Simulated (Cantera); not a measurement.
Cantera with NASA thermochemical tables; ideal gases at 1 bar, condensed phases pure. Values are per mole of reaction as written; species without (g) are pure solids or liquids, kept so even where they would boil at 1 bar.

**Question.** Between 300 and 1848 K, where is each reaction favourable under standard conditions?
- N2(g) + 3 SrF2 = 2 NF3(g) + 3 Sr

**Answer.** 
- N2(g) + 3 SrF2 = 2 NF3(g) + 3 Sr: ΔG° is 3314 kJ at 300 K and 2996 kJ at 1848 K; it stays positive (K < 1). ΔH° is 3213 kJ and ΔS° 117 J/K at 1848 K.
